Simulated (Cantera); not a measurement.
Source: NASA polynomial tables (part measured, part estimated), evaluated in Cantera. Values are per mole of reaction as written; species without (g) are pure solids or liquids, kept so even where they would boil at 1 bar.

Question: Between 600 and 725 K, where is each reaction favourable under standard conditions?
- 6 Al + 3 N2O(g) ⇌ 6 AlN + O3(g)

Answer: 
- 6 Al + 3 N2O(g) ⇌ 6 AlN + O3(g): ΔG° is -1726 kJ at 600 K and -1666 kJ at 725 K; it stays negative (K > 1). ΔH° is -2016 kJ and ΔS° -483 J/K at 725 K.
